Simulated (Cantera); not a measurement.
Cantera with NASA thermochemical tables; ideal gases at 1 bar, condensed phases pure. Values are per mole of reaction as written; species without (g) are pure solids or liquids, kept so even where they would boil at 1 bar.

C₂H₄(g) + H₂(g) = 2 CH₃(g), with ΔH° = 241.3 kJ and ΔS° = 38.0 J/K at 300 K.

Q: How far is the shortcut ΔG° ≈ ΔH°(300 K) − T·ΔS°(300 K) from the full temperature-dependent value at 1273, 1473, 1673, 1873, 2073 K?

A: 
| T (K) | shortcut (kJ) | full (kJ) | difference (kJ) | difference in log10 K |
|---|---|---|---|---|
| 1273 | 192.9 | 193.9 | -1.0 | 0.04 |
| 1473 | 185.3 | 187.2 | -1.9 | 0.07 |
| 1673 | 177.7 | 180.6 | -2.9 | 0.09 |
| 1873 | 170.0 | 174.1 | -4.1 | 0.11 |
| 2073 | 162.4 | 167.8 | -5.4 | 0.14 |
The shortcut ignores the heat-capacity change of the reaction.
